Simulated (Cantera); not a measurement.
## Silicon oxide and oxynitride deposition: HMDSO + O₂ + N₂

Charge: 1 mol HMDSO, 5.7 mol O₂, 98 mol N₂.

Equilibrium computed with Cantera from the NASA thermochemical tables; the gas is ideal and each condensed phase is pure. Candidate condensed phases: C, C₆H₆, C₇H₈, C₈H₁₈, H₂O, Si, SiC, SiO₂, Si₂N₂O, Si₃N₄; 151 gas species. The feed counts by its element totals alone. Kinetics and transport are ignored.

Problem. Map the stable condensed phases over T = 400, 425, 450, 475, 500, 525, 550, 575, 600, 625, 650, 675 °C and P in Pa = 5, 15, 45, 140, 410, 1200, 3700, 11000, 33000, 100000.

Solution. 
```
T in °C \ P in Pa
              5     15     45    140    410   1200   3700  11000  33000 100000
    675       A      A      A      A      A      A      A      A      A      A
    650       A      A      A      A      A      A      A      A      A      A
    625       A      A      A      A      A      A      A      A      A      A
    600       A      A      A      A      A      A      A      A      A      B
    575       A      A      A      A      A      A      A      A      A      B
    550       A      A      A      A      A      A      A      A      B      B
    525       A      A      A      A      A      A      A      B      B      B
    500       A      A      A      A      A      A      A      B      B      B
    475       A      A      A      A      A      A      B      B      B      B
    450       A      A      A      A      A      B      B      B      B      B
    425       A      A      A      A      B      B      B      B      B      B
    400       A      A      A      B      B      B      B      B      B      B
```
A: SiO₂; B: C + SiO₂.
